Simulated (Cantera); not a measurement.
A perfectly stirred reactor is fed with 1.56 % C₂H₄, 0.868 % O₂, 97.6 % N₂, at 1000000 Pa; it is held at 1050 K, and followed from long to short residence time.

Computed with Cantera and GRI-Mech 3.0 (53 species, 325 reactions). GRI-Mech 3.0 was tuned for natural gas; its chemistry of ethylene as a main component is partial and can be far from experiment. GRI-Mech 3.0 stops at C3 and has no aromatics, soot or wall deposition, so with more carbon than oxygen in the feed, carbon stays in small species such as C2H2 where larger ones or solid carbon would form.

x: mole fraction; the columns are a selection and need not sum to one.

| τ (s) | x C₂H₄ | x O₂ | x CH₂CO | x HCO | x H |
|---|---|---|---|---|---|
| 8.7 | 0.00611 | 4.78e-5 | 0.000123 | 1.66e-10 | 1.40e-8 |
| 3.7 | 0.00643 | 7.52e-5 | 0.000172 | 3.63e-10 | 2.11e-8 |
| 1.6 | 0.00684 | … | … | 7.93e-10 | … |
| 0.65 | 0.00736 | 0.000192 | 0.000311 | 1.84e-9 | 4.84e-8 |
| 0.28 | 0.00789 | 0.000301 | 0.000389 | 4.00e-9 | 7.27e-8 |
| 0.12 | 0.00842 | 0.000468 | 0.000469 | 8.61e-9 | 1.11e-7 |
| 0.049 | 0.00897 | 0.000732 | 0.000549 | 1.89e-8 | 1.75e-7 |
| 0.021 | 0.00948 | 0.00110 | 0.000617 | 3.85e-8 | 2.73e-7 |
| 0.0088 | 0.0100 | 0.00164 | 0.000675 | 7.60e-8 | 4.31e-7 |
| 0.0037 | 0.0107 | 0.00240 | 0.000712 | 1.40e-7 | 6.62e-7 |
| 0.0016 | … | … | 0.000713 | … | … |

Task: What belongs in the gaps?

Result: 
- 1.6, x O₂: 0.000118
- 1.6, x CH₂CO: 0.000234
- 1.6, x H: 3.15e-8
- 0.0016, x C₂H₄: 0.0116
- 0.0016, x O₂: 0.00345
- 0.0016, x HCO: 2.25e-7
- 0.0016, x H: 9.44e-7
